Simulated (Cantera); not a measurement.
A perfectly stirred reactor is fed with C₂H₆ : O₂ : N₂ = 0.0031 : 0.014 : 1 (molar parts), equivalence ratio 0.78, at 10.0 bar; it is held at 1075 K, and followed from long to short residence time.

Cantera simulation using GRI-Mech 3.0 (53 species, 325 reactions); the numbers are that mechanism's predictions, not measurements.

Task: What does this change do: O2 0.014 to 0.023 parts?

Result: 
```csv
quantity,before,after
x(C₂H₆) at τ = 1.30 s,1.92e-5,1.91e-5
x(O₂) at τ = 1.30 s,0.00378,0.0125
x(C₂H₂) at τ = 1.30 s,2.34e-6,1.85e-6
x(CH₃) at τ = 1.30 s,4.94e-8,3.63e-8
x(H) at τ = 1.30 s,2.70e-8,7.18e-9
x(C₂H₆) at τ = 41.0 ms,0.000181,0.000159
x(O₂) at τ = 41.0 ms,0.00691,0.0153
x(C₂H₂) at τ = 41.0 ms,1.31e-5,1.15e-5
x(CH₃) at τ = 41.0 ms,3.47e-7,2.22e-7
x(H) at τ = 41.0 ms,1.95e-7,9.02e-8
```

Task: What does this change do: temperature 1075 to 1400 K?

Result: 
| quantity | before | after |
|---|---|---|
| x(C₂H₆) at τ = 1.30 s | 1.92e-5 | 2.07e-7 |
| x(O₂) at τ = 1.30 s | 0.00378 | 0.00310 |
| x(C₂H₂) at τ = 1.30 s | 2.34e-6 | 8.32e-7 |
| x(CH₃) at τ = 1.30 s | 4.94e-8 | 1.44e-8 |
| x(H) at τ = 1.30 s | 2.70e-8 | 9.06e-8 |
| x(C₂H₆) at τ = 41.0 ms | 0.000181 | 2.38e-6 |
| x(O₂) at τ = 41.0 ms | 0.00691 | 0.00324 |
| x(C₂H₂) at τ = 41.0 ms | 1.31e-5 | 2.65e-6 |
| x(CH₃) at τ = 41.0 ms | 3.47e-7 | 2.80e-7 |
| x(H) at τ = 41.0 ms | 1.95e-7 | 2.06e-6 |
